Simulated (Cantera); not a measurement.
Feed: 1 mol NH3, 0.022 mol SO2, 12 mol N2, 0.029 mol O2, equilibrated at 15000 Pa.

Equilibrium computed with Cantera from the NASA thermochemical tables; the gas is ideal and each condensed phase is pure. Candidate condensed phases: H2O, H2SO4, S; 35 gas species. Rates play no part. All values below are at 825 °C.

Base state: N2 0.893, H2 0.0983, H2O 0.00729, H2S 0.00157 (mole fractions); condensed: gas only.

Question: What changes in the equilibrium state with this change: NH3 replaced by SF6?

Answer: 
| species | before | after |
|---|---|---|
| N2 | 0.893 | 0.920 |
| SF6 | 0 | 0.0757 |
| SO2F2 | 0 | 0.00262 |
| H2 | 0.0983 | 0 |
| H2O | 0.00729 | 0 |
| H2S | 0.00157 | 0 |
| O2 | <1e-9 | 0.00128 |
| F | 0 | 0.000414 |
| SF4 | 0 | 2.22e-5 |
